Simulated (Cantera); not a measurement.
Input: 1 mol FeCl2, 0.31 mol O2, 0.14 mol H2, 0.02 mol HCl.

These are equilibrium values from Cantera (NASA tables, ideal gas, pure condensed phases), not measurements of a reactor. Candidate condensed phases: Fe, FeCl2, FeCl3, FeO, Fe(OH)2, Fe(OH)3, Fe2O3, Fe3O4, H2O; 22 gas species. Mutual solubility and eutectic melting of coexisting phases are not modelled. Condensed phases not in the tables: FeOCl. The numbers say what is thermodynamically allowed, not how fast it happens.

### Question
What condenses at these points (T in K, P in Pa): (1173, 25000); (1323, 1.6); (1273, 6.3); (1273, 25000); (823, 6300); (773, 400); (1173, 400)?

### Answer
```tsv
T (K)	P in Pa	condensed phases	Fe condensed (%)
1173	25000	Fe2O3	41.2
1323	1.6	Fe3O4	24.4
1273	6.3	Fe2O3 + Fe3O4	23.1
1273	25000	Fe2O3	41.0
823	6300	FeCl2 + Fe2O3	45.6
773	400	FeCl2 + Fe2O3	45.0
1173	400	Fe2O3	40.2
```
